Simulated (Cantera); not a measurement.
A freely propagating, adiabatic, planar premixed flame of C2H6 : O2 : N2 = 1 : 3.8 : 14.3 (molar parts), equivalence ratio 0.92, unburnt at 600 K and 17000 Pa; multicomponent transport, grid criteria slope 0.08 and curve 0.16, no radiation.

Cantera simulation using GRI-Mech 3.0 (53 species, 325 reactions); the numbers are that mechanism's predictions, not measurements. Burning velocities carry a grid error of a few per cent, more on coarse grids.

x: mole fraction of selected species; z is measured from the peak of heat release.

| z (mm) | T (K) | u (m/s) | x C2H6 | x O2 | x CO | x NO | x O | x H2O2 |
|---|---|---|---|---|---|---|---|---|
| -4.46 | 600 | 1.67 | 0.0523 | 0.199 | 2.29e-6 | <1e-8 | <1e-8 | 1.27e-8 |
| -2.97 | 601 | 1.68 | 0.0522 | 0.198 | 2.93e-5 | <1e-8 | <1e-8 | 1.61e-7 |
| -2.23 | 605 | 1.70 | 0.0521 | 0.198 | 0.000152 | <1e-8 | <1e-8 | 7.98e-7 |
| -1.49 | 641 | 1.81 | 0.0512 | 0.194 | 0.00133 | 6.03e-8 | (withheld) | 5.27e-6 |
| -0.743 | 945 | 2.72 | 0.0399 | 0.166 | 0.0138 | 7.89e-7 | (withheld) | 1.75e-5 |
| -0.371 | 1325 | 3.91 | 0.0189 | 0.128 | 0.0346 | 2.18e-6 | (withheld) | 1.45e-5 |
| 0 | 1702 | 5.12 | 0.00171 | 0.0833 | 0.0589 | 4.94e-6 | (withheld) | 1.73e-6 |
| 0.371 | 1852 | 5.59 | 1.31e-5 | 0.0556 | 0.0625 | 8.69e-6 | (withheld) | 1.73e-7 |
| 0.743 | 1882 | 5.67 | 2.27e-8 | 0.0442 | 0.0544 | 1.13e-5 | (withheld) | 8.14e-8 |
| 1.49 | 1905 | 5.72 | <1e-8 | 0.0374 | 0.0425 | 1.36e-5 | 0.00878 | 7.69e-8 |
| 2.97 | 1932 | 5.77 | <1e-8 | 0.0345 | 0.0346 | 1.63e-5 | 0.00882 | 7.00e-8 |
| 5.94 | 1967 | 5.86 | <1e-8 | 0.0331 | 0.0321 | 2.15e-5 | 0.00820 | 6.09e-8 |
| 11.9 | 2020 | 5.99 | <1e-8 | 0.0317 | 0.0305 | 3.24e-5 | (withheld) | 4.98e-8 |

### Question
Fill in the missing entries.

### Answer

- -1.49, x O: 4.85e-8
- -0.743, x O: 3.62e-6
- -0.371, x O: 7.17e-5
- 0, x O: 0.00110
- 0.371, x O: 0.00481
- 0.743, x O: 0.00748
- 11.9, x O: 0.00708
